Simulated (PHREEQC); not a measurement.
Part of a PHREEQC output (ion-association model, wateq4f.dat) (species under 1e-09 mol/kgw left out):

```
Initial solution 1.

-----------------------------Solution composition------------------------------

	Elements           Molality       Moles

	Cl                8.200e-03   8.200e-03
	Ni                4.100e-03   4.100e-03

----------------------------Description of solution----------------------------

                                       pH  =   6.291      Charge balance
                                       pe  =   4.000
                        Activity of water  =   1.000
                 Ionic strength (mol/kgw)  =   1.219e-02
                       Mass of water (kg)  =   1.000e+00
                 Total alkalinity (eq/kg)  =   1.901e-15
                       Temperature (°C)  =  20.00
                  Electrical balance (eq)  =   1.156e-13
 Percent error, 100*(Cat-|An|)/(Cat+|An|)  =   0.00
                               Iterations  =   4
                                  Total H  = 1.110124e+02
                                  Total O  = 5.550622e+01

----------------------------Distribution of species----------------------------

                                               Log       Log       Log    mole V
   Species          Molality    Activity  Molality  Activity     Gamma  cm³/mol

   H+              5.634e-07   5.113e-07    -6.249    -6.291    -0.042      0.00
   OH-             1.488e-08   1.328e-08    -7.827    -7.877    -0.050     (0)
   H2O             5.551e+01   9.998e-01     1.744    -0.000     0.000     18.05
Cl            8.200e-03
   Cl-             8.145e-03   7.269e-03    -2.089    -2.139    -0.049     (0)
   NiCl+           5.286e-05   4.728e-05    -4.277    -4.325    -0.048     (0)
   NiCl2           1.244e-06   1.248e-06    -5.905    -5.904     0.001     (0)
Ni            4.100e-03
   Ni+2            4.045e-03   2.589e-03    -2.393    -2.587    -0.194     (0)
   NiCl+           5.286e-05   4.728e-05    -4.277    -4.325    -0.048     (0)
   NiCl2           1.244e-06   1.248e-06    -5.905    -5.904     0.001     (0)
   NiOH+           5.465e-07   4.888e-07    -6.262    -6.311    -0.048     (0)

------------------------------Saturation indices-------------------------------

  Phase               SI** log IAP   log K(293 K,   1 atm)

  Bunsenite        -2.75     10.00   12.75  NiO
  H2(g)           -20.58    -23.71   -3.13  H2
  H2O(g)           -1.64     -0.00    1.64  H2O
  Ni(OH)2          -0.42     10.00   10.42  Ni(OH)2
  O2(g)           -43.75    -46.60   -2.85  O2

**For a gas, SI = log10(fugacity). Fugacity = pressure * phi / 1 atm.
  For ideal gases, phi = 1.
```

Task: What share of the Ni does its main species hold, and what mean charge does dissolved Ni carry?

Result: Ni+2 holds 99 % of the Ni; over all its species the charge per Ni is 1.99.

No solid was allowed to form. Complexes and solids missing from the database can't appear. Rows of some solids may be left out of the saturation table. The pe isn't typed and stays at its default of 4, so the indices of metals, sulfur and redox gases mean little.
